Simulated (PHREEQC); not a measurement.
PHREEQC input (ion-association model, wateq4f.dat):

```
SOLUTION 1
  temp 47
  units mol/kgw
  pH 7 charge
  S(6) 0.27
  Na 0.27052
  B 0.00104
END
```

Output:

```
Initial solution 1.

-----------------------------Solution composition------------------------------

	Elements           Molality       Moles

	B                 1.040e-03   1.040e-03
	Na                2.705e-01   2.705e-01
	S(6)              2.700e-01   2.700e-01

----------------------------Description of solution----------------------------

                                       pH  =   1.219      Charge balance
                                       pe  =   4.000
                        Activity of water  =   0.990
                 Ionic strength (mol/kgw)  =   3.910e-01
                       Mass of water (kg)  =   1.000e+00
                 Total alkalinity (eq/kg)  =  -2.695e-01
                       Temperature (°C)  =  47.00
                  Electrical balance (eq)  =  -2.348e-10
 Percent error, 100*(Cat-|An|)/(Cat+|An|)  =  -0.00
                               Iterations  =   8
                                  Total H  = 1.112850e+02
                                  Total O  = 5.658934e+01

----------------------------Distribution of species----------------------------

                                               Log       Log       Log    mole V
   Species          Molality    Activity  Molality  Activity     Gamma  cm³/mol

   H+              7.887e-02   6.041e-02    -1.103    -1.219    -0.116      0.00
   OH-             1.133e-12   7.273e-13   -11.946   -12.138    -0.192     (0)
   H2O             5.551e+01   9.898e-01     1.744    -0.004     0.000     18.21
B             1.040e-03
   H3BO3           1.040e-03   1.138e-03    -2.983    -2.944     0.039     (0)
   H2BO3-          2.607e-11   1.576e-11   -10.584   -10.803    -0.219     (0)
H(0)          3.850e-14
   H2              1.925e-14   2.107e-14   -13.716   -13.676     0.039     (0)
Na            2.705e-01
   Na+             2.516e-01   1.773e-01    -0.599    -0.751    -0.152     (0)
   NaSO4-          1.887e-02   1.316e-02    -1.724    -1.881    -0.157     (0)
O(0)          0.000e+00
   O2              0.000e+00   0.000e+00   -58.463   -58.424     0.039     (0)
S(6)          2.700e-01
   HSO4-           1.906e-01   1.284e-01    -0.720    -0.892    -0.172     (0)
   SO4-2           6.051e-02   1.301e-02    -1.218    -1.886    -0.668     (0)
   NaSO4-          1.887e-02   1.316e-02    -1.724    -1.881    -0.157     (0)

------------------------------Saturation indices-------------------------------

  Phase               SI** log IAP   log K(320 K,   1 atm)

  H2(g)           -10.44    -13.68   -3.24  H2
  H2O(g)           -0.98     -0.00    0.98  H2O
  Mirabilite       -3.28     -3.43   -0.16  Na2SO4:10H2O
  O2(g)           -55.41    -58.42   -3.02  O2
  Thenardite       -3.18     -3.39   -0.21  Na2SO4

**For a gas, SI = log10(fugacity). Fugacity = pressure * phi / 1 atm.
  For ideal gases, phi = 1.
```

No solid was allowed to form. Complexes and solids missing from the database can't appear. Away from 25 °C the constants follow the database's enthalpies or fits; those with neither stay at their 25 °C values. Rows of some solids may be left out of the saturation table. The pe isn't typed and stays at its default of 4, so the indices of metals, sulfur and redox gases mean little. Solids whose constants lack an enthalpy keep their 25 °C log K in the table.
